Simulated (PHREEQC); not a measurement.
Predominance of Mn at 25 °C: total Mn 4e-08 mol/kgw, in an inert sodium salt; pH is set by adding NaOH or an inert acid, and the ionic strength runs from 0.010 to 0.41 mol/kgw over the map. No CO2 enters from the air. The second axis is log10 of total C(4) in mol/kgw; Mn is present as Mn(2), closed to oxygen. The run lets Rhodochrosite, Pyrochroite precipitate or redissolve, and no other solid.  Each point names the form that holds most of the Mn.

The numbers come from PHREEQC with the ion-association model, wateq4f.dat.

**Question.** Which form predominates at each of these points? (1) pH 12, log total C(4) -5.17; (2) pH 11.38, log total C(4) -6; (3) pH 8.88, log total C(4) -4.75; (4) pH 8.25, log total C(4) -4.75; (5) pH 12, log total C(4) -1.

**Answer.** (1) MnOH+; (2) MnOH+; (3) Mn+2; (4) Mn+2; (5) MnCO3 (aq).

Phases and species missing from the database can't appear, and slow reactions may keep a real system off this map.
